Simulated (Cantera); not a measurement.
What does this Cantera script print?

```python
import numpy as np
import cantera as ct

gas_names = """
    C CF CF2 CF3 CF4 C2 C2F2 C2F4 C3 C4 C5 F F2
""".split()
cond_names = """
    C(gr)
""".split()


# ... load() reads the species with a 1 bar reference pressure and builds the phases ...
atoms = {
    'C2F6': {'C': 2, 'F': 6},
    'F2': {'F': 2},
}
top_T = {'C(gr)': 4500}  # K; cautious upper limits of use, not melting points


# ... equilibrate(T, P, feed) seeds the gas with the atoms and calls Mixture.equilibrate('TP', solver="vcs", rtol=1e-11, max_steps=5000) ...
results = []
feed = {'C2F6': 1, 'F2': 0.087}  # mol
P = 1000  # Pa
for T in [1973, 2073, 2173, 2273, 2373, 2473, 2573, 2673]:
    mix = equilibrate(T, P, feed)
    results.append((T, P, feed, dict(zip(mix.species_names, mix.species_moles))))

top = {s: max(r[3][s] / sum(r[3][g] for g in gas_names) for r in results) for s in gas_names}
cols = sorted((s for s in top if top[s] > 0.001), key=lambda s: -top[s])[:6]
seen = [c for c in cond_names if any(r[3].get(c, 0) > 1e-12 for r in results)]
print("log10 of partial pressures in bar; condensed amounts in mol")
print(f"{'T/K':>10s}" + "".join(f"{s[:9]:>10s}" for s in cols + seen))
for T, P, feed, n in results:
    ng = sum(n[g] for g in gas_names)
    print(f"{T:10.4g}" + "".join(f"{np.log10(max(n[s] / ng * P / 1e5, 1e-99)):10.3f}" for s in cols)
          + "".join(f"{n.get(c, 0):10.4g}" for c in seen))
```

It prints:

```
log10 of partial pressures in bar; condensed amounts in mol
       T/K       CF4         F       CF2        CF       CF3     C(gr)
      1973    -2.054    -3.574    -3.078    -5.966    -4.158    0.3957
      2073    -2.125    -3.187    -2.762    -5.369    -3.924    0.3249
      2173    -2.270    -2.855    -2.516    -4.849    -3.773    0.1999
      2273    -2.542    -2.588    -2.364    -4.410    -3.741   0.03414
      2373    -2.981    -2.379    -2.341    -4.090    -3.864         0
      2473    -3.607    -2.264    -2.390    -3.787    -4.124    0.1183
      2573    -4.309    -2.179    -2.519    -3.571    -4.468    0.4209
      2673    -5.055    -2.125    -2.686    -3.395    -4.859    0.7215
```

These are equilibrium values from Cantera (NASA tables, ideal gas, pure condensed phases), not measurements of a reactor. The feed counts by its element totals alone. The tables' values for C2F4 are old estimates; treat these amounts as uncertain. Gases not in the tables: C2F6 and larger saturated fluorocarbons.
